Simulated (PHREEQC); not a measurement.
Metal-bearing waste water (model solution)

Solution (25 °C): 12 mmol/kgw CdCl2, 57 mmol/kgw ZnCl2, 1.2 mmol/kgw HCl and 1.9 mmol/kgw NaCl. Closed to the air; pH follows from the charge balance.

Equilibrium calculation in PHREEQC: ion-association model, wateq4f.dat.

### Question
Give the saturation index SI = log(IAP/K) of CdOHCl (CdOHCl), Halite (NaCl), before anything precipitates. Which could form?

### Answer
CdOHCl -4.72; Halite -5.48. All of them are undersaturated. (pH 3.02.)
